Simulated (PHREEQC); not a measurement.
A made-up water analysis in mg/L, 25 °C, pH 2.82, pe 11.6:

| constituent | mg/L |
|---|---|
| Na | 54.7 |
| K | 27.2 |
| Ca | 472 |
| Mg | 0.311 |
| Cl | 390 |
| S(6) as SO4 | 982 |
| Si as SiO2 | 1.61 |
| Al | 9.56 |

Valence states are taken as typed.

Model: ion-association model, phreeqc.dat, run in PHREEQC.

Problem. Give the saturation index SI = log(IAP/K) of Gibbsite (Al(OH)3), SiO2(a) (SiO2), Gypsum (CaSO4:2H2O), Quartz (SiO2), Chalcedony (SiO2), before anything precipitates. Which could form?

Solution. Gibbsite -4.34; SiO2(a) -1.85; Gypsum -0.25; Quartz -0.59; Chalcedony -1.02. All of them are undersaturated. (pH 2.82.)

A positive SI says that a solid can form, not how fast.
